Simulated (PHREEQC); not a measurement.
PHREEQC input (ion-association model, phreeqc.dat):

```
SOLUTION 1
  temp 46
  units mol/kgw
  pH 7 charge
  Cl 0.0188
  Ca 0.0094
  P 0.27
  Na 0.54
  Si 0.00021
END
```

Output (species under 1e-08 mol/kgw left out):

```
Initial solution 1.

-----------------------------Solution composition------------------------------

	Elements           Molality       Moles

	Ca                9.400e-03   9.400e-03
	Cl                1.880e-02   1.880e-02
	Na                5.400e-01   5.400e-01
	P                 2.700e-01   2.700e-01
	Si                2.100e-04   2.100e-04

----------------------------Description of solution----------------------------

                                       pH  =   8.241      Charge balance
                                       pe  =   4.000
    Specific Conductance (µS/cm,  46°C)  = 41781
                        Density (g/cm³)  =   1.02203
                               Volume (L)  =   1.01699
                        Activity of water  =   0.987
                 Ionic strength (mol/kgw)  =   7.189e-01
                       Mass of water (kg)  =   1.000e+00
                 Total alkalinity (eq/kg)  =   2.700e-01
                       Temperature (°C)  =  46.00
                  Electrical balance (eq)  =   3.245e-11
 Percent error, 100*(Cat-|An|)/(Cat+|An|)  =   0.00
                               Iterations  =  10
                                  Total H  = 1.112833e+02
                                  Total O  = 5.658707e+01

----------------------------Distribution of species----------------------------

                                               Log       Log       Log    mole V
   Species          Molality    Activity  Molality  Activity     Gamma  cm³/mol

   OH-             1.243e-05   7.376e-06    -4.906    -5.132    -0.226     -2.05
   H2O             5.551e+01   9.866e-01     1.744    -0.006     0.000     18.20
Ca            9.400e-03
   CaPO4-          4.469e-03   2.963e-03    -2.350    -2.528    -0.178     (0)
   CaHPO4          4.211e-03   4.969e-03    -2.376    -2.304     0.072     (0)
   Ca+2            6.908e-04   1.625e-04    -3.161    -3.789    -0.628    -16.38
   CaH2PO4+        2.930e-05   1.943e-05    -4.533    -4.712    -0.178     (0)
Cl            1.880e-02
   Cl-             1.880e-02   1.159e-02    -1.726    -1.936    -0.210     19.13
Na            5.400e-01
   Na+             4.998e-01   3.536e-01    -0.301    -0.452    -0.150      0.24
   NaHPO4-         4.019e-02   2.665e-02    -1.396    -1.574    -0.178     99.32
P             2.700e-01
   HPO4-2          2.159e-01   3.865e-02    -0.666    -1.413    -0.747      9.45
   NaHPO4-         4.019e-02   2.665e-02    -1.396    -1.574    -0.178     99.32
   H2PO4-          4.830e-03   3.203e-03    -2.316    -2.494    -0.178     34.64
   CaPO4-          4.469e-03   2.963e-03    -2.350    -2.528    -0.178     (0)
   CaHPO4          4.211e-03   4.969e-03    -2.376    -2.304     0.072     (0)
   PO4-3           3.596e-04   4.492e-06    -3.444    -5.348    -1.903    -17.99
   CaH2PO4+        2.930e-05   1.943e-05    -4.533    -4.712    -0.178     (0)
Si            2.100e-04
   H4SiO4          1.920e-04   2.266e-04    -3.717    -3.645     0.072     50.70
   H3SiO4-         1.797e-05   1.104e-05    -4.746    -4.957    -0.211     29.07

------------------------------Saturation indices-------------------------------

  Phase               SI** log IAP   log K(319 K,   1 atm)

  Chalcedony       -0.31     -3.63   -3.32  SiO2
  H2(g)           -24.58    -27.72   -3.13  H2
  H2O(g)           -1.01     -0.01    1.00  H2O
  Halite           -3.97     -2.39    1.59  NaCl
  Hydroxyapatite   14.94      9.77   -5.16  Ca5(PO4)3OH
  O2(g)           -27.61    -30.63   -3.01  O2
  Quartz            0.06     -3.63   -3.69  SiO2
  SiO2(a)          -1.08     -3.63   -2.55  SiO2

**For a gas, SI = log10(fugacity). Fugacity = pressure * phi / 1 atm.
  For ideal gases, phi = 1.
```

This is a speciation only: nothing precipitates in the calculation. Examples of supersaturated solids here: Hydroxyapatite, Quartz (slow to form). Others may be too. Ionic strength above about 0.7 mol/kgw puts this run outside the model's range. At this temperature some constants are extrapolated from 25 °C, and those without enthalpy data are left unchanged. Rows of some solids may be left out of the saturation table. The pe isn't typed and stays at its default of 4, so the indices of metals, sulfur and redox gases mean little. The printed conductance leaves out ions that have no diffusion coefficient in the database. Solids whose constants lack an enthalpy keep their 25 °C log K in the table.
